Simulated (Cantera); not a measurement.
# Premixed flame

A freely propagating, adiabatic, planar premixed flame of 5.65 % C2H6, 19.8 % O2, 74.6 % N2, unburnt at 450 K and 5.00 bar; mixture-averaged transport, grid criteria slope 0.08 and curve 0.16, no radiation.

Detailed kinetics in Cantera: GRI-Mech 3.0 (53 species, 325 reactions). Burning velocities carry a grid error of a few per cent, more on coarse grids.

```
z (mm)   T (K)  u (m/s)   x C2H6     x O2      x H2    x CH2      x NO     x HO2
-------  -----  -------  -------  -------  --------  -------  --------  --------
-0.274     450    0.548   0.0564    0.198  0.000952    <1e-8     <1e-8   2.02e-7
-0.183     453    0.553   0.0563    0.197   0.00240    <1e-8     <1e-8   1.46e-6
-0.137     463    0.566   0.0561    0.196   0.00409    <1e-8     <1e-8   6.41e-6
-0.0913    528    0.650   0.0547    0.190   0.00737    <1e-8   8.93e-8   4.73e-5
-0.0456    931     1.17   0.0400    0.151    0.0126    <1e-8   2.20e-6  0.000461
-0.0228   1365     1.75   0.0178    0.107    0.0152  1.61e-6   7.87e-6  0.000500
0         1795     2.33  0.00104   0.0582    0.0150  4.31e-5   1.64e-5  0.000184
0.0228    1989     2.58  1.58e-6   0.0317    0.0111  1.54e-5   2.76e-5   3.49e-5
0.0456    2067     2.67    <1e-8   0.0224   0.00923  7.39e-7   3.60e-5   1.84e-5
0.0913    2155     2.76    <1e-8   0.0165   0.00824    <1e-8   4.57e-5   1.09e-5
0.183     2241     2.86    <1e-8   0.0124   0.00677    <1e-8   5.84e-5   5.98e-6
0.365     2310     2.93    <1e-8  0.00913   0.00516    <1e-8   7.66e-5   3.17e-6
0.730     2353     2.98    <1e-8  0.00691   0.00403    <1e-8  0.000102   1.91e-6
```
x: mole fraction of selected species; z is measured from the peak of heat release.

The laminar burning velocity comes out as 54.7 cm/s and the thermal thickness is 0.0913 mm. The peak x(H2) is 0.0158 and the peak x(CH2) is 4.68e-5. The peak x(HO2) is 0.000558 and the grid points is 142.
